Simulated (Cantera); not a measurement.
Feed: 1 mol acetone, 0.47 mol NH3, equilibrated at 2600 K and 0.133 bar.

Method: chemical equilibrium by Gibbs-energy minimisation in Cantera with the NASA 1993 tables (ideal gas, pure condensed phases). Candidate condensed phases: C, C6H6, C7H8, C8H18, H2O; 136 gas species. The feed counts by its element totals alone. Kinetics and transport are ignored.

Base state: H2 0.657, CO 0.194, H 0.0852, N2 0.0375, HCN 0.0141, C2H2 (acetylene) 0.0106, HNC 0.00185, C2H 0.000122 (mole fractions); condensed: C(graphite).

Task: What changes in the equilibrium state with this change: NH3 from 0.47 to 2.4 mol?

Result: 
| species | before | after |
|---|---|---|
| H2 | 0.657 | 0.651 |
| N2 | 0.0375 | 0.116 |
| CO | 0.194 | 0.109 |
| HCN | 0.0141 | 0.0248 |
| C2H2 (acetylene) | 0.0106 | 0.0106 |
| H | 0.0852 | 0.0848 |
| C2N2 | 5.18e-6 | 1.61e-5 |
| CN | 0.000121 | 0.000214 |
| C(graphite), mol | 1.80 | 1.54 |

Task: What changes in the equilibrium state with this change: temperature from 2600 K to 1050 K?

Result: 
```json
[
 {"species": "H2", "before": "0.657", "after": "0.745"},
 {"species": "CO", "before": "0.194", "after": "0.198"},
 {"species": "N2", "before": "0.0375", "after": "0.0480"},
 {"species": "H", "before": "0.0852", "after": "1.92e-8"},
 {"species": "HCN", "before": "0.0141", "after": "2.10e-6"},
 {"species": "C2H2 (acetylene)", "before": "0.0106", "after": "3.08e-9"},
 {"species": "HNC", "before": "0.00185", "after": "4.40e-9"},
 {"species": "C2H", "before": "0.000122", "after": "<1e-9"},
 {"species": "CN", "before": "0.000121", "after": "<1e-9"},
 {"species": "C(graphite), mol", "before": "1.80", "after": "2.00"}
]
```

Task: What changes in the equilibrium state with this change: temperature from 2600 K to 2148.15 K?

Result: 
```
species             before    after
----------------  --------  -------
H2                   0.657    0.737
CO                   0.194    0.201
N2                  0.0375   0.0449
H                   0.0852  0.00981
HCN                 0.0141  0.00461
C2H2 (acetylene)    0.0106  0.00141
C3                 1.66e-5  6.18e-9
C2H               0.000122  5.62e-7
C(graphite), mol      1.80     1.96
```
